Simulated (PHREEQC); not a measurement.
Part of a PHREEQC output (ion-association model, wateq4f.dat) (species under 1e-09 mol/kgw left out):

```
Initial solution 1.

-----------------------------Solution composition------------------------------

	Elements           Molality       Moles

	K                 8.164e-02   8.164e-02
	P                 8.082e-02   8.082e-02

----------------------------Description of solution----------------------------

                                       pH  =   4.950      Charge balance
                                       pe  =   4.000
                        Activity of water  =   0.997
                 Ionic strength (mol/kgw)  =   8.248e-02
                       Mass of water (kg)  =   1.000e+00
                 Total alkalinity (eq/kg)  =   8.200e-04
                       Temperature (°C)  =  25.00
                  Electrical balance (eq)  =  -6.561e-11
 Percent error, 100*(Cat-|An|)/(Cat+|An|)  =  -0.00
                               Iterations  =   9
                                  Total H  = 1.111733e+02
                                  Total O  = 5.582950e+01

----------------------------Distribution of species----------------------------

                                               Log       Log       Log    mole V
   Species          Molality    Activity  Molality  Activity     Gamma  cm³/mol

   H+              1.348e-05   1.123e-05    -4.870    -4.950    -0.079      0.00
   OH-             1.146e-09   8.891e-10    -8.941    -9.051    -0.110     (0)
   H2O             5.551e+01   9.972e-01     1.744    -0.001     0.000     18.07
K             8.164e-02
   K+              8.159e-02   6.349e-02    -1.088    -1.197    -0.109     (0)
   KHPO4-          5.461e-05   4.368e-05    -4.263    -4.360    -0.097     (0)
P             8.082e-02
   H2PO4-          7.978e-02   6.380e-02    -1.098    -1.195    -0.097     (0)
   HPO4-2          8.824e-04   3.528e-04    -3.054    -3.452    -0.398     (0)
   H3PO4           1.035e-04   1.055e-04    -3.985    -3.977     0.008     (0)
   KHPO4-          5.461e-05   4.368e-05    -4.263    -4.360    -0.097     (0)

------------------------------Saturation indices-------------------------------

  Phase               SI** log IAP   log K(298 K,   1 atm)

  H2(g)           -17.90    -21.05   -3.15  H2
  H2O(g)           -1.51     -0.00    1.51  H2O
  O2(g)           -47.39    -50.28   -2.89  O2

**For a gas, SI = log10(fugacity). Fugacity = pressure * phi / 1 atm.
  For ideal gases, phi = 1.
```

Q: What share of the P does its main species hold, and what mean charge does dissolved P carry?

A: H2PO4- holds 99 % of the P; over all its species the charge per P is -1.01.

This is a speciation only: nothing precipitates in the calculation. H3PO4, which wateq4f.dat lacks, is added to it with the constant of phreeqc.dat. Rows of some solids may be left out of the saturation table. The pe isn't typed and stays at its default of 4, so the indices of metals, sulfur and redox gases mean little.
